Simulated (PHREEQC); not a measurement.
Part of a PHREEQC output (Pitzer model, pitzer.dat) (species under 1e-09 mol/kgw left out):

```
Initial solution 1.

-----------------------------Solution composition------------------------------

	Elements           Molality       Moles

	Cl                5.600e-03   5.600e-03
	Mn                1.100e-03   1.100e-03
	Na                7.600e-03   7.600e-03
	S(6)              4.900e-03   4.900e-03

----------------------------Description of solution----------------------------

                                       pH  =   2.394      Charge balance
                                       pe  =   4.000
    Specific Conductance (µS/cm,  25°C)  = 2875
                        Density (g/cm³)  =   0.99778
                               Volume (L)  =   1.00313
                        Activity of water  =   1.000
                 Ionic strength (mol/kgw)  =   1.950e-02
                       Mass of water (kg)  =   1.000e+00
                 Total alkalinity (eq/kg)  =  -5.600e-03
                       Temperature (°C)  =  25.00
                  Electrical balance (eq)  =  -4.520e-14
 Percent error, 100*(Cat-|An|)/(Cat+|An|)  =  -0.00
                               Iterations  =  15
                         Gamma iterations  =   3
                      Osmotic coefficient  =   0.92525
                         Density of water  =   0.99704
                                  Total H  = 1.110180e+02
                                  Total O  = 5.552582e+01

----------------------------Distribution of species----------------------------

                                                    MacInnes  MacInnes
                                MacInnes       Log       Log       Log    mole V
   Species          Molality    Activity  Molality  Activity     Gamma  cm³/mol

   H+              4.648e-03   4.033e-03    -2.333    -2.394    -0.062      0.00
   H2O             5.551e+01   9.996e-01     1.744    -0.000     0.000     18.07
Cl            5.600e-03
   Cl-             5.600e-03   4.872e-03    -2.252    -2.312    -0.060     18.18
Mn            1.100e-03
   Mn+2            1.100e-03   5.586e-04    -2.959    -3.253    -0.294    -19.42
Na            7.600e-03
   Na+             7.600e-03   6.623e-03    -2.119    -2.179    -0.060     -1.32
S(6)          4.900e-03
   SO4-2           3.948e-03   2.155e-03    -2.404    -2.667    -0.263     14.92
   HSO4-           9.523e-04   8.281e-04    -3.021    -3.082    -0.061     40.38

------------------------------Saturation indices-------------------------------

  Phase               SI** log IAP   log K(298 K,   1 atm)

  H2O(g)           -1.50     -0.00    1.50  H2O
  Halite           -6.07     -4.49    1.58  NaCl
  Mirabilite       -5.79     -7.03   -1.24  Na2SO4:10H2O
  Thenardite       -6.72     -7.02   -0.30  Na2SO4

**For a gas, SI = log10(fugacity). Fugacity = pressure * phi / 1 atm.
  For ideal gases, phi = 1.
```

Q: What share of the S does its main species hold, and what mean charge does dissolved S carry?

A: SO4-2 holds 81 % of the S; over all its species the charge per S is -1.81.

Precipitation was switched off in this run. Complexes and solids missing from the database can't appear. Rows of some solids may be left out of the saturation table. The pe isn't typed and stays at its default of 4, so the indices of metals, sulfur and redox gases mean little.
